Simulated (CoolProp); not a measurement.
R1123 at 293.15 K and 0.34 MPa is throttled through a valve to 0.228 MPa with no heat exchange. Each further row changes one setting.

Computed with CoolProp (reference Helmholtz-energy equation of state, Akasaka 2020).

```csv
case,temperature change (K),final density (kg/m³)
as stated,-1.6,7.93
outlet pressure 0.0684 MPa,-3.9,2.35
outlet pressure 0.296 MPa,-0.6,10.4
```
